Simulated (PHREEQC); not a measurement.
Predominance of Mn at 25 °C: total Mn 5e-06 mol/kgw, Cl 0.0058, in an inert sodium salt; pH is set by adding NaOH or an inert acid, and the ionic strength runs from 0.018 to 0.16 mol/kgw over the map. No CO2 enters from the air. The second axis is pe, inside the stability field of water, with full redox equilibrium. Solids allowed: Pyrochroite, Pyrolusite, Manganite, Hausmannite, Bixbyite. Others were left out.  Each point names the form that holds most of the Mn.

Computed with PHREEQC (ion-association model, wateq4f.dat).

Question: At pe = 0, how does the predominant form change with pH (grid from 1 to 13, step 1)?

Answer: Mn+2 at pH 1 to 9; Hausmannite (solid) at pH 10 to 13.

Question: At pe = 3, how does the predominant form change with pH (grid from 1 to 13, step 1)?

Answer: Mn+2 at pH 1 to 9; Hausmannite (solid) at pH 10 to 11; Bixbyite (solid) at pH 12 to 13.

Phases and species missing from the database can't appear, and slow reactions may keep a real system off this map.  Bromine and chlorine redox is not in the database.
